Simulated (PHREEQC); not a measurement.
Synthetic water in mmol/kgw, 50 °C, pH 5.91, pe 8.5: Na 0.138; K 0.0399; Ca 0.0134; Mg 0.0674; Cl 0.103; S(6) 0.0952; Alkalinity (meq/kgw) 0.0468; Li 6.56e-05; O(0) (counted as O atoms) 0.00077; Si 0.00441; Ba 0.00749; Br 0.000715.

Valence states are taken as typed.

Model: ion-association model, phreeqc.dat, run in PHREEQC.

Each row changes one thing in this solution. Precipitation was switched off in this run.

```csv
case,CO2 (mol/kgw),Mg+2 (mol/kgw),HCO3- (mol/kgw),Ba+2 (mol/kgw),MgSO4 (mol/kgw),BaSO4 (mol/kgw),SI of Quartz (SiO2)
as made,0.000111,6.53e-5,4.80e-5,7.21e-6,2.07e-6,2.69e-7,-1.71
Mg from 0.0674 to 0.0337 mmol/kgw,0.000111,3.26e-5,4.80e-5,7.21e-6,1.06e-6,2.75e-7,-1.71
pH from 5.91 to 6.91 at the same alkalinity,1.07e-5,6.53e-5,4.63e-5,7.21e-6,2.07e-6,2.69e-7,-1.72
all concentrations times 4 at the same typed pH,0.000423,0.000245,(withheld),2.68e-5,(withheld),3.11e-6,-1.11
```

**Question.** Some entries are withheld; supply them.

**Answer.** 
- all concentrations times 4 at the same typed pH, HCO3- (mol/kgw): 0.000188
- all concentrations times 4 at the same typed pH, MgSO4 (mol/kgw): 2.42e-5

Some of these states are supersaturated (in Barite, for instance). Constants without temperature data keep their 25 °C values here.
